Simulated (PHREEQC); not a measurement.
PHREEQC input (ion-association model, wateq4f.dat):

```
SOLUTION 1
  temp 25
  units mmol/kgw
  pH 7 charge
  B 3.4
  F 13.6
  Cu(2) 1.7
  Cl 0.41
  Na 0.41
END
```

Output (species under 1e-12 mol/kgw left out):

```
Initial solution 1.

-----------------------------Solution composition------------------------------

	Elements           Molality       Moles

	B                 3.400e-03   3.400e-03
	Cl                4.100e-04   4.100e-04
	Cu(2)             1.700e-03   1.700e-03
	F                 1.360e-02   1.360e-02
	Na                4.100e-04   4.100e-04

----------------------------Description of solution----------------------------

                                       pH  =   3.025      Charge balance
                                       pe  =   4.000
                        Activity of water  =   1.000
                 Ionic strength (mol/kgw)  =   6.441e-03
                       Mass of water (kg)  =   1.000e+00
                 Total alkalinity (eq/kg)  =  -1.020e-02
                       Temperature (°C)  =  25.00
                  Electrical balance (eq)  =   1.731e-15
 Percent error, 100*(Cat-|An|)/(Cat+|An|)  =   0.00
                               Iterations  =  13
                                  Total H  = 1.110197e+02
                                  Total O  = 5.550986e+01

----------------------------Distribution of species----------------------------

                                               Log       Log       Log    mole V
   Species          Molality    Activity  Molality  Activity     Gamma  cm³/mol

   H+              1.020e-03   9.451e-04    -2.991    -3.025    -0.033      0.00
   OH-             1.154e-11   1.059e-11   -10.938   -10.975    -0.037     (0)
   H2O             5.551e+01   9.998e-01     1.744    -0.000     0.000     18.07
B             3.400e-03
   BF4-            1.950e-03   1.785e-03    -2.710    -2.748    -0.038     (0)
   H3BO3           1.021e-03   1.023e-03    -2.991    -2.990     0.001     (0)
   BF3OH-          2.791e-04   2.555e-04    -3.554    -3.593    -0.038     (0)
   BF2(OH)2-       1.484e-04   1.358e-04    -3.829    -3.867    -0.038     (0)
   BF(OH)3-        8.073e-07   7.389e-07    -6.093    -6.131    -0.038     (0)
   H2BO3-          6.803e-10   6.228e-10    -9.167    -9.206    -0.038     (0)
Cl            4.100e-04
   Cl-             4.087e-04   3.750e-04    -3.389    -3.426    -0.037     (0)
   CuCl+           1.314e-06   1.207e-06    -5.881    -5.918    -0.037     (0)
   CuCl2           2.427e-10   2.430e-10    -9.615    -9.614     0.001     (0)
Cu(2)         1.700e-03
   Cu+2            1.656e-03   1.196e-03    -2.781    -2.922    -0.141     (0)
   CuF+            4.299e-05   3.948e-05    -4.367    -4.404    -0.037     (0)
   CuCl+           1.314e-06   1.207e-06    -5.881    -5.918    -0.037     (0)
   CuOH+           1.377e-08   1.265e-08    -7.861    -7.898    -0.037     (0)
   CuCl2           2.427e-10   2.430e-10    -9.615    -9.614     0.001     (0)
   Cu2(OH)2+2      9.835e-11   7.001e-11   -10.007   -10.155    -0.148     (0)
   Cu(OH)2         2.792e-11   2.796e-11   -10.554   -10.554     0.001     (0)
F             1.360e-02
   HF              2.568e-03   2.572e-03    -2.590    -2.590     0.001     (0)
   F-              1.978e-03   1.815e-03    -2.704    -2.741    -0.037     (0)
   BF4-            1.950e-03   1.785e-03    -2.710    -2.748    -0.038     (0)
   BF3OH-          2.791e-04   2.555e-04    -3.554    -3.593    -0.038     (0)
   BF2(OH)2-       1.484e-04   1.358e-04    -3.829    -3.867    -0.038     (0)
   CuF+            4.299e-05   3.948e-05    -4.367    -4.404    -0.037     (0)
   HF2-            1.952e-05   1.791e-05    -4.709    -4.747    -0.037     (0)
   H2F2            1.722e-05   1.724e-05    -4.764    -4.763     0.001     (0)
   BF(OH)3-        8.073e-07   7.389e-07    -6.093    -6.131    -0.038     (0)
   NaF             3.926e-07   3.932e-07    -6.406    -6.405     0.001     (0)
Na            4.100e-04
   Na+             4.096e-04   3.766e-04    -3.388    -3.424    -0.037     (0)
   NaF             3.926e-07   3.932e-07    -6.406    -6.405     0.001     (0)

------------------------------Saturation indices-------------------------------

  Phase               SI** log IAP   log K(298 K,   1 atm)

  Atacamite        -7.54     -0.20    7.34  Cu2(OH)3Cl
  Cu(OH)2          -5.51      3.13    8.64  Cu(OH)2
  CuF2             -7.78     -8.40   -0.62  CuF2
  CuF2:2H2O        -3.85     -8.40   -4.55  CuF2:2H2O
  H2(g)           -14.05    -17.20   -3.15  H2
  H2O(g)           -1.51     -0.00    1.51  H2O
  Halite           -8.43     -6.85    1.58  NaCl
  Melanothallite  -13.50     -9.77    3.73  CuCl2
  O2(g)           -55.09    -57.98   -2.89  O2
  Tenorite         -4.49      3.13    7.62  CuO

**For a gas, SI = log10(fugacity). Fugacity = pressure * phi / 1 atm.
  For ideal gases, phi = 1.
```

Precipitation was switched off in this run. Real BF4- forms and hydrolyses slowly; the run takes it at equilibrium. Rows of some solids may be left out of the saturation table. The pe isn't typed and stays at its default of 4, so the indices of metals, sulfur and redox gases mean little.
